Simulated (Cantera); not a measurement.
Cantera run, input and output.

```python
import numpy as np
import cantera as ct

gas = ct.Solution("gri30.yaml")
gas.TPX = 475, 22000, {'C2H6': 1, 'O2': 2.5, 'N2': 9.4}
flame = ct.FreeFlame(gas, width=0.12)
flame.set_refine_criteria(ratio=3, slope=0.08, curve=0.16)
flame.transport_model = "mixture-averaged"
flame.solve(loglevel=0, auto=True)
z, T = flame.grid, flame.T
thick = (T[-1] - T[0]) / np.gradient(T, z).max()
show = ['C2H6', 'O2', 'CH2CO', 'H2O2', 'CH2O', 'CH4']
print(f"laminar burning velocity  {flame.velocity[0] * 100:.3f} cm/s")
print(f"burnt temperature         {T[-1]:.1f} K")
print(f"thermal thickness         {thick * 1e3:.4f} mm")
print(f"grid points               {len(z)}")
z0 = z[flame.heat_release_rate.argmax()]
print(f"{'z/mm':>9s}{'T/K':>9s}{'u/(m/s)':>9s}" + "".join(f"{s:>11s}" for s in show))
rows = []
for k in (-3, -2, -1.5, -1, -0.5, -0.25, 0, 0.25, 0.5, 1, 2, 4, 8):
    zz = z0 + k * thick
    rows.append([k * thick, np.interp(zz, z, T), np.interp(zz, z, flame.velocity),
                 *(np.interp(zz, z, flame.X[gas.species_index(s)]) for s in show)])
    print(f"{rows[-1][0] * 1e3:9.3f}{rows[-1][1]:9.1f}{rows[-1][2]:9.3f}" + "".join(f"{x:11.3e}" for x in rows[-1][3:]))
```

Result:

```
laminar burning velocity  82.641 cm/s
burnt temperature         2128.4 K
thermal thickness         1.4834 mm
grid points               154
     z/mm      T/K  u/(m/s)       C2H6         O2      CH2CO       H2O2       CH2O        CH4
   -4.450    475.2    0.829  7.733e-02  1.933e-01  6.314e-09  4.913e-08  1.723e-07  1.386e-06
   -2.967    477.8    0.837  7.693e-02  1.921e-01  1.522e-07  6.670e-07  3.266e-06  1.656e-05
   -2.225    488.6    0.862  7.630e-02  1.901e-01  1.226e-06  3.299e-06  2.158e-05  7.680e-05
   -1.483    573.3    1.028  7.320e-02  1.810e-01  2.238e-05  2.075e-05  2.663e-04  5.377e-04
   -0.742   1030.6    1.924  4.874e-02  1.354e-01  3.869e-04  4.534e-05  2.102e-03  3.253e-03
   -0.371   1431.7    2.759  1.901e-02  8.958e-02  9.734e-04  1.794e-05  2.082e-03  5.334e-03
    0.000   1778.3    3.508  1.254e-03  4.329e-02  7.894e-04  1.274e-06  7.187e-04  3.565e-03
    0.371   1951.8    3.869  8.718e-06  1.661e-02  1.555e-04  1.623e-07  1.575e-04  7.919e-04
    0.742   2007.9    3.976  3.768e-08  6.196e-03  1.829e-05  3.301e-08  3.076e-05  1.131e-04
    1.483   2031.1    4.007  1.936e-11  1.478e-03  5.166e-07  1.815e-08  1.086e-06  2.604e-06
    2.967   2040.4    4.016  4.602e-16  8.167e-04  3.035e-09  1.581e-08  5.710e-09  1.023e-08
    5.934   2050.2    4.031  1.825e-20  6.978e-04  4.384e-12  1.415e-08  3.196e-10  1.357e-11
   11.867   2065.0    4.056  1.342e-24  5.562e-04  4.003e-16  1.185e-08  3.238e-10  8.950e-15
```

Cantera simulation using GRI-Mech 3.0 (53 species, 325 reactions); the numbers are that mechanism's predictions, not measurements. Burning velocities carry a grid error of a few per cent, more on coarse grids.
